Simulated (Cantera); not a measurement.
Input: 1 mol CO, 0.08 mol NH₃, equilibrated at 1925 °C and 0.0260 bar.

Method: chemical equilibrium by Gibbs-energy minimisation in Cantera with the NASA 1993 tables (ideal gas, pure condensed phases). Candidate condensed phases: C, C₆H₆, C₇H₈, C₈H₁₈, H₂O; 136 gas species. Rates play no part.

Base state: CO 0.857, H₂ 0.0975, N₂ 0.0343, H 0.0108, HCN 2.31e-5, CO₂ 1.56e-5 (mole fractions); condensed: gas only.

### Question
What changes in the equilibrium state with this change: CO replaced by n-butane?

### Answer
| species | before | after |
|---|---|---|
| H₂ | 0.0975 | 0.955 |
| H | 0.0108 | 0.0337 |
| N₂ | 0.0343 | 0.00636 |
| CO | 0.857 | 0 |
| C₂H₂ (acetylene) | 4.40e-8 | 0.00242 |
| CO₂ | 1.56e-5 | 0 |
| HNC | 1.82e-6 | 0.000184 |
| HCN | 2.31e-5 | 0.00233 |
| C(graphite), mol | 0 | 3.96 |
